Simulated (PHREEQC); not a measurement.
Part of a PHREEQC output (ion-association model, phreeqc.dat) (species under 1e-09 mol/kgw left out):

```
Initial solution 1.

-----------------------------Solution composition------------------------------

	Elements           Molality       Moles

	F                 8.604e-02   8.604e-02
	N(-3)             2.920e-03   2.920e-03
	Si                1.100e-03   1.100e-03

----------------------------Description of solution----------------------------

                                       pH  =   2.065      Charge balance
                                       pe  =   4.000
    Specific Conductance (µS/cm,   4°C)  = 2084
                        Density (g/cm³)  =   1.00091
                               Volume (L)  =   1.00089
                        Activity of water  =   0.998
                 Ionic strength (mol/kgw)  =   1.353e-02
                       Mass of water (kg)  =   1.000e+00
                 Total alkalinity (eq/kg)  =  -8.312e-02
                       Temperature (°C)  =   3.70
                  Electrical balance (eq)  =  -2.675e-12
 Percent error, 100*(Cat-|An|)/(Cat+|An|)  =  -0.00
                               Iterations  =   9
                                  Total H  = 1.111028e+02
                                  Total O  = 5.550622e+01

----------------------------Distribution of species----------------------------

                                               Log       Log       Log    mole V
   Species          Molality    Activity  Molality  Activity     Gamma  cm³/mol

   H+              9.510e-03   8.617e-03    -2.022    -2.065    -0.043      0.00
   H2O             5.551e+01   9.984e-01     1.744    -0.001     0.000     18.02
F             8.604e-02
   HF              6.746e-02   6.767e-02    -1.171    -1.170     0.001     11.12
   F-              8.478e-03   7.545e-03    -2.072    -2.122    -0.051     -1.94
   HF2-            1.752e-03   1.563e-03    -2.757    -2.806    -0.049     20.49
   SiF6-2          1.100e-03   7.053e-04    -2.959    -3.152    -0.193     40.44
N(-3)         2.920e-03
   NH4+            2.920e-03   2.588e-03    -2.535    -2.587    -0.052     16.89
Si            1.100e-03
   SiF6-2          1.100e-03   7.053e-04    -2.959    -3.152    -0.193     40.44

------------------------------Saturation indices-------------------------------

  Phase               SI** log IAP   log K(276 K,   1 atm)

  Chalcedony       -9.44    -13.26   -3.82  SiO2
  H2(g)           -12.15    -15.18   -3.03  H2
  H2O(g)           -2.10     -0.00    2.10  H2O
  NH3(g)          -12.75    -10.47    2.28  NH3
  O2(g)           -66.72    -69.42   -2.70  O2
  Quartz           -8.94    -13.26   -4.32  SiO2
  SiO2(a)         -10.36    -13.26   -2.90  SiO2

**For a gas, SI = log10(fugacity). Fugacity = pressure * phi / 1 atm.
  For ideal gases, phi = 1.
```

Question: What share of the F does its main species hold, and what mean charge does dissolved F carry?

Answer: HF holds 78 % of the F; over all its species the charge per F is -0.14.

Precipitation was switched off in this run. Away from 25 °C the constants follow the database's enthalpies or fits; those with neither stay at their 25 °C values. SiF6-2 is the database's only silicon fluoride. Rows of some solids may be left out of the saturation table. The pe isn't typed and stays at its default of 4, so the indices of metals, sulfur and redox gases mean little. The printed conductance leaves out ions that have no diffusion coefficient in the database. Solids whose constants lack an enthalpy keep their 25 °C log K in the table.
